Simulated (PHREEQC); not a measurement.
A made-up water analysis in mg/L, 25 °C, pH 3.19, pe 12.6:

| constituent | mg/L |
|---|---|
| Na | 546 |
| K | 107 |
| Ca | 387 |
| Mg | 137 |
| Cl | 801 |
| S(6) as SO4 | 1780 |
| Pb | 2.83 |

Valence states are taken as typed.

Equilibrium calculation in PHREEQC: ion-association model, phreeqc.dat.

Question: Give the saturation index SI = log(IAP/K) of Sylvite (KCl), Anglesite (PbSO4), Gypsum (CaSO4:2H2O), Halite (NaCl), before anything precipitates. Which could form?

Answer: Sylvite -5.33; Anglesite -0.16; Gypsum -0.22; Halite -5.05. All of them are undersaturated. (pH 3.19.)
